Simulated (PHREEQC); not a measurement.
PHREEQC input (ion-association model, wateq4f.dat):

```
SOLUTION_SPECIES
  PO4-3 + 3H+ = H3PO4  # constants of phreeqc.dat
    -log_k 21.721
    -delta_h -10.1 kJ
SOLUTION 1
  temp 80
  units mmol/kgw
  pH 7 charge
  S(6) 2.2
  Ca 2.2
  P 48
  Na 96
  Si 0.024
END
```

Output (species under 1e-08 mol/kgw left out):

```
Initial solution 1.

-----------------------------Solution composition------------------------------

	Elements           Molality       Moles

	Ca                2.200e-03   2.200e-03
	Na                9.600e-02   9.600e-02
	P                 4.800e-02   4.800e-02
	S(6)              2.200e-03   2.200e-03
	Si                2.400e-05   2.400e-05

----------------------------Description of solution----------------------------

                                       pH  =   8.230      Charge balance
                                       pe  =   4.000
                        Activity of water  =   0.998
                 Ionic strength (mol/kgw)  =   1.382e-01
                       Mass of water (kg)  =   1.000e+00
                 Total alkalinity (eq/kg)  =   4.800e-02
                       Temperature (°C)  =  80.00
                  Electrical balance (eq)  =  -2.394e-14
 Percent error, 100*(Cat-|An|)/(Cat+|An|)  =  -0.00
                               Iterations  =  10
                                  Total H  = 1.110606e+02
                                  Total O  = 5.570717e+01

----------------------------Distribution of species----------------------------

                                               Log       Log       Log    mole V
   Species          Molality    Activity  Molality  Activity     Gamma  cm³/mol

   OH-             5.818e-05   4.143e-05    -4.235    -4.383    -0.147     (0)
   H2O             5.551e+01   9.976e-01     1.744    -0.001     0.000     18.54
Ca            2.200e-03
   CaPO4-          1.153e-03   8.617e-04    -2.938    -3.065    -0.126     (0)
   CaHPO4          8.649e-04   8.929e-04    -3.063    -3.049     0.014     (0)
   Ca+2            1.690e-04   5.362e-05    -3.772    -4.271    -0.499     (0)
   CaSO4           8.787e-06   9.071e-06    -5.056    -5.042     0.014     (0)
   CaH2PO4+        4.181e-06   3.124e-06    -5.379    -5.505    -0.126     (0)
Na            9.600e-02
   Na+             9.336e-02   6.906e-02    -1.030    -1.161    -0.131     (0)
   NaHPO4-         2.299e-03   1.718e-03    -2.638    -2.765    -0.126     (0)
   NaSO4-          3.417e-04   2.553e-04    -3.466    -3.593    -0.126     (0)
P             4.800e-02
   HPO4-2          4.240e-02   1.276e-02    -1.373    -1.894    -0.522     (0)
   NaHPO4-         2.299e-03   1.718e-03    -2.638    -2.765    -0.126     (0)
   H2PO4-          1.247e-03   9.319e-04    -2.904    -3.031    -0.126     (0)
   CaPO4-          1.153e-03   8.617e-04    -2.938    -3.065    -0.126     (0)
   CaHPO4          8.649e-04   8.929e-04    -3.063    -3.049     0.014     (0)
   PO4-3           3.687e-05   2.473e-06    -4.433    -5.607    -1.173     (0)
   CaH2PO4+        4.181e-06   3.124e-06    -5.379    -5.505    -0.126     (0)
S(6)          2.200e-03
   SO4-2           1.850e-03   5.496e-04    -2.733    -3.260    -0.527     (0)
   NaSO4-          3.417e-04   2.553e-04    -3.466    -3.593    -0.126     (0)
   CaSO4           8.787e-06   9.071e-06    -5.056    -5.042     0.014     (0)
Si            2.400e-05
   H4SiO4          2.101e-05   2.169e-05    -4.678    -4.664     0.014     (0)
   H3SiO4-         2.986e-06   2.157e-06    -5.525    -5.666    -0.141     (0)

------------------------------Saturation indices-------------------------------

  Phase               SI** log IAP   log K(353 K,   1 atm)

  Chalcedony       -1.65     -4.66   -3.01  SiO2
  Cristobalite     -1.70     -4.66   -2.96  SiO2
  Gypsum           -2.79     -7.53   -4.74  CaSO4:2H2O
  H2(g)           -24.46    -27.81   -3.35  H2
  H2O(g)           -0.31     -0.00    0.31  H2O
  Hydroxyapatite   13.43      5.88   -7.55  Ca5(PO4)3OH
  Mirabilite       -6.65     -5.59    1.05  Na2SO4:10H2O
  O2(g)           -18.67    -21.77   -3.11  O2
  Portlandite      -7.07     12.19   19.26  Ca(OH)2
  Quartz           -1.36     -4.66   -3.30  SiO2
  Silicagel        -2.15     -4.66   -2.51  SiO2
  SiO2(a)          -2.33     -4.66   -2.33  SiO2
  Thenardite       -5.34     -5.58   -0.24  Na2SO4

**For a gas, SI = log10(fugacity). Fugacity = pressure * phi / 1 atm.
  For ideal gases, phi = 1.
```

This is a speciation only: nothing precipitates in the calculation. Saturation is exceeded, for instance for Hydroxyapatite; the values hold only as long as no solid forms. H3PO4, which wateq4f.dat lacks, is added to it with the constant of phreeqc.dat. Away from 25 °C the constants follow the database's enthalpies or fits; those with neither stay at their 25 °C values. Rows of some solids may be left out of the saturation table. The pe isn't typed and stays at its default of 4, so the indices of metals, sulfur and redox gases mean little. Solids whose constants lack an enthalpy keep their 25 °C log K in the table.
